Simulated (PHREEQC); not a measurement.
A solution holds 0.041 mol ZnSO4, 0.29 mol NaCl and 0.13 mol FeSO4 per kg of water, at 80 °C. Closed to the air; pH follows from the charge balance.

Equilibrium calculation in PHREEQC: ion-association model, phreeqc.dat.

**Question.** Give the saturation index SI = log(IAP/K) of Melanterite (FeSO4:7H2O), Halite (NaCl), before anything precipitates. Which could form?

**Answer.** Melanterite -2.08; Halite -3.14. All of them are undersaturated. (pH 5.21.)

Away from 25 °C the constants follow the database's enthalpies or fits; those with neither stay at their 25 °C values.
